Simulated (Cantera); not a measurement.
What does this Cantera script print?

```python
import numpy as np
import cantera as ct

gas = ct.Solution("gri30.yaml")
gas.TPX = 1375, 101325, {'C2H4': 0.0043, 'O2': 0.022, 'N2': 1}
reactor = ct.IdealGasConstPressureReactor(gas, energy="off", clone=False)
net = ct.ReactorNet([reactor])
net.rtol, net.atol = 1e-08, 1e-18
show = ['C2H4', 'O2', 'H2', 'N2O', 'CO2', 'OH', 'C2H2']
times = np.geomspace(2e-05, 100, 15)

steps = ct.SolutionArray(gas, extra=["t"])
rows = []
print(f"{'t/s':>10s}{'T/K':>9s}{'P/Pa':>11s}" + "".join(f"{s:>11s}" for s in show))
for t in times:
    while net.time < t:
        t_next = net.step()
        steps.append(gas.state, t=t_next)
    rows.append([np.interp(t, steps.t, y) for y in (steps.T, steps.P, *steps(*show).X.T)])
    print(f"{t:10.3e}{rows[-1][0]:9.1f}{rows[-1][1]:11.4g}" + "".join(f"{x:11.3e}" for x in rows[-1][2:]))
rate = np.gradient(steps.T, steps.t)
print("integrator steps:", len(steps.t))
if steps.T.max() > steps.T[0] + 200:
    print(f"time of steepest temperature rise: {steps.t[rate.argmax()]:.4e} s")
gas.TPX = 1375, 101325, {'C2H4': 0.0043, 'O2': 0.022, 'N2': 1}
gas.equilibrate("TP")
print(f"equilibrium (TP): T = {gas.T:.1f} K  " + "  ".join(f"{s} {gas[s].X[0]:.3e}" for s in show))
```

Output:

```
       t/s      T/K       P/Pa       C2H4         O2         H2        N2O        CO2         OH       C2H2
 2.000e-05   1375.0  1.013e+05  4.190e-03  2.144e-02  7.986e-08  7.468e-15  4.034e-15  5.394e-11  7.985e-08
 6.019e-05   1375.0  1.013e+05  4.190e-03  2.144e-02  2.415e-07  3.133e-14  2.126e-13  8.354e-10  2.410e-07
 1.811e-04   1375.0  1.013e+05  4.184e-03  2.143e-02  1.858e-06  9.091e-12  1.442e-09  6.437e-07  1.370e-06
 5.452e-04   1375.0  1.013e+05  9.517e-10  1.189e-02  5.505e-04  9.037e-08  2.016e-03  4.036e-04  1.650e-10
 1.641e-03   1375.0  1.013e+05 -2.955e-24  9.899e-03  2.369e-04  2.826e-07  6.010e-03  2.816e-04  1.694e-23
 4.938e-03   1375.0  1.013e+05  2.250e-19  9.070e-03  5.782e-05  4.095e-07  7.856e-03  1.312e-04  3.216e-20
 1.486e-02   1375.0  1.013e+05 -1.025e-27  8.889e-03  9.071e-06  5.408e-07  8.297e-03  5.226e-05 -1.603e-26
 4.472e-02   1375.0  1.013e+05  1.820e-31  8.864e-03  1.300e-06  5.574e-07  8.370e-03  2.053e-05  3.759e-29
 1.346e-01   1375.0  1.013e+05 -3.746e-30  8.863e-03  2.158e-07  3.859e-07  8.379e-03  8.678e-06  8.054e-30
 4.051e-01   1375.0  1.013e+05  1.293e-29  8.864e-03  5.579e-08  1.076e-07  8.379e-03  4.499e-06  1.907e-29
 1.219e+00   1375.0  1.013e+05  4.280e-30  8.865e-03  2.890e-08  1.266e-08  8.380e-03  3.230e-06  1.039e-30
 3.669e+00   1375.0  1.013e+05  8.908e-37  8.865e-03  2.722e-08  1.035e-08  8.380e-03  3.131e-06  6.233e-31
 1.104e+01   1375.0  1.013e+05  2.331e-39  8.865e-03  2.722e-08  1.034e-08  8.380e-03  3.131e-06  1.975e-31
 3.323e+01   1375.0  1.013e+05  1.354e-41  8.865e-03  2.722e-08  1.034e-08  8.380e-03  3.131e-06  1.458e-33
 1.000e+02   1375.0  1.013e+05 -1.470e-42  8.865e-03  2.722e-08  1.034e-08  8.380e-03  3.131e-06 -1.045e-34
integrator steps: 2186
equilibrium (TP): T = 1375.0 K  C2H4 1.067e-51  O2 8.794e-03  H2 2.733e-08  N2O 1.031e-08  CO2 8.380e-03  OH 3.125e-06  C2H2 3.494e-44
```

Computed with Cantera and GRI-Mech 3.0 (53 species, 325 reactions). GRI-Mech 3.0 was tuned for natural gas; its chemistry of ethylene as a main component is partial and can be far from experiment.
